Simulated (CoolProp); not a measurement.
The fluid at 336.89 K and 0.441 MPa flows at 0.067 m/s in a round tube of 100 mm bore and 15 µm roughness, fully developed (64/Re and Nu = 3.66 if laminar; Colebrook and Gnielinski if turbulent). The same conditions are run with several fluids, on thermodynamics alone (safety and materials aside).

The numbers come from the reference Helmholtz-energy equation of state of each fluid (R236FA: Pan 2012; R404A: Lemmon 2003; R143a: Lemmon and Jacobsen 2000; propane: Lemmon 2009; R1234ze(E): Thol 2016) in CoolProp. Blends and air are pseudo-pure fits.

| fluid | Reynolds number | Darcy friction factor | pressure drop (Pa/m) | heat-transfer coefficient (W/(m² K)) | mass flow (kg/h) |
|---|---|---|---|---|---|
| R236FA | 14400 | 0.0284 | … | 6.46 | 50.2 |
| R404A | 7850 | 0.0332 | 0.0120 | 4.28 | … |
| R143a | 7380 | 0.0337 | 0.0105 | 4.31 | 26.4 |
| propane | 5310 | 0.0369 | … | 4.07 | 13.8 |
| R1234ze(E) | 9240 | 0.0318 | 0.0138 | 5.02 | 36.6 |

**Question.** Some entries are withheld; supply them.

**Answer.** 
- R236FA, pressure drop (Pa/m): 0.0169
- R404A, mass flow (kg/h): 30.6
- propane, pressure drop (Pa/m): 0.00605

Transport values come from each fluid's own correlations; those of R236FA, R143a, R1234ze(E) are estimates that may be off by 10 % or more.
